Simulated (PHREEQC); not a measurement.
PHREEQC input (ion-association model, wateq4f.dat):

```
SOLUTION 1
  temp 80
  units mol/kgw
  pH 7 charge
  C(4) 0.046
  Na 0.626
  S(6) 0.28
  Cl 0.02
END
```

Output:

```
Initial solution 1.

-----------------------------Solution composition------------------------------

	Elements           Molality       Moles

	C(4)              4.600e-02   4.600e-02
	Cl                2.000e-02   2.000e-02
	Na                6.260e-01   6.260e-01
	S(6)              2.800e-01   2.800e-01

----------------------------Description of solution----------------------------

                                       pH  =   7.178      Charge balance
                                       pe  =   4.000
                        Activity of water  =   0.985
                 Ionic strength (mol/kgw)  =   7.004e-01
                       Mass of water (kg)  =   1.000e+00
                 Total alkalinity (eq/kg)  =   4.600e-02
                       Total CO2 (mol/kg)  =   4.600e-02
                       Temperature (°C)  =  80.00
                  Electrical balance (eq)  =   4.949e-10
 Percent error, 100*(Cat-|An|)/(Cat+|An|)  =   0.00
                               Iterations  =   6
                                  Total H  = 1.110526e+02
                                  Total O  = 5.676130e+01

----------------------------Distribution of species----------------------------

                                               Log       Log       Log    mole V
   Species          Molality    Activity  Molality  Activity     Gamma  cm³/mol

   OH-             6.305e-06   3.627e-06    -5.200    -5.440    -0.240     (0)
   H+              9.051e-08   6.637e-08    -7.043    -7.178    -0.135      0.00
   H2O             5.551e+01   9.853e-01     1.744    -0.006     0.000     18.54
C(4)          4.600e-02
   HCO3-           3.622e-02   2.344e-02    -1.441    -1.630    -0.189     (0)
   NaHCO3          3.927e-03   4.614e-03    -2.406    -2.336     0.070     (0)
   CO2             2.928e-03   3.440e-03    -2.533    -2.463     0.070     (0)
   NaCO3-          2.772e-03   1.793e-03    -2.557    -2.746    -0.189     (0)
   CO3-2           1.509e-04   2.645e-05    -3.821    -4.578    -0.756     (0)
Cl            2.000e-02
   Cl-             2.000e-02   1.179e-02    -1.699    -1.929    -0.230     (0)
H(0)          3.343e-26
   H2              1.671e-26   1.964e-26   -25.777   -25.707     0.070     (0)
Na            6.260e-01
   Na+             5.198e-01   3.501e-01    -0.284    -0.456    -0.172     (0)
   NaSO4-          9.951e-02   6.439e-02    -1.002    -1.191    -0.189     (0)
   NaHCO3          3.927e-03   4.614e-03    -2.406    -2.336     0.070     (0)
   NaCO3-          2.772e-03   1.793e-03    -2.557    -2.746    -0.189     (0)
O(0)          1.727e-26
   O2              8.636e-27   1.015e-26   -26.064   -25.994     0.070     (0)
S(6)          2.800e-01
   SO4-2           1.805e-01   2.734e-02    -0.744    -1.563    -0.820     (0)
   NaSO4-          9.951e-02   6.439e-02    -1.002    -1.191    -0.189     (0)
   HSO4-           1.173e-06   7.229e-07    -5.931    -6.141    -0.210     (0)

------------------------------Saturation indices-------------------------------

  Phase               SI** log IAP   log K(353 K,   1 atm)

  CO2(g)           -0.56     -2.46   -1.90  CO2
  H2(g)           -22.36    -25.71   -3.35  H2
  H2O(g)           -0.32     -0.01    0.31  H2O
  Halite           -4.07     -2.38    1.69  NaCl
  Mirabilite       -3.59     -2.54    1.05  Na2SO4:10H2O
  Nahcolite        -1.96     -2.09   -0.12  NaHCO3
  Natron           -6.04     -5.55    0.49  Na2CO3:10H2O
  O2(g)           -22.89    -25.99   -3.11  O2
  Thenardite       -2.23     -2.47   -0.24  Na2SO4
  Thermonatrite    -5.30     -5.50   -0.19  Na2CO3:H2O
  Trona            -4.74     -7.59   -2.85  NaHCO3:Na2CO3:2H2O

**For a gas, SI = log10(fugacity). Fugacity = pressure * phi / 1 atm.
  For ideal gases, phi = 1.
```

No solid was allowed to form. Ionic strength above about 0.7 mol/kgw puts this run outside the model's range. Complexes and solids missing from the database can't appear. Away from 25 °C the constants follow the database's enthalpies or fits; those with neither stay at their 25 °C values. Rows of some solids may be left out of the saturation table. The pe isn't typed and stays at its default of 4, so the indices of metals, sulfur and redox gases mean little. Solids whose constants lack an enthalpy keep their 25 °C log K in the table.
